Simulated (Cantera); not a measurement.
Input: 1 mol CH3Cl, 1.8 mol Si, 18 mol H2.

Cantera equilibrium calculation (NASA polynomials, part measured and part estimated; ideal gas, pure solids and liquids). Candidate condensed phases: C, C6H6, C7H8, C8H18, Si, SiC; 109 gas species. Mutual solubility and eutectic melting of coexisting phases are not modelled. The tables' values for SiCl3 are old estimates. Rates play no part.

What condenses at these points (T in K, P in Pa): (2673, 4.2); (2573, 18); (1973, 5600); (2073, 18); (2173, 18); (1773, 320); (2973, 18); (2373, 5600)?


```tsv
T (K)	P in Pa	condensed phases	Si condensed (%)
2673	4.2	gas only	0.0
2573	18	gas only	0.0
1973	5600	Si + SiC	94.1
2073	18	C + SiC	41.6
2173	18	C	0.0
1773	320	Si + SiC	93.2
2973	18	gas only	0.0
2373	5600	SiC	51.3
```
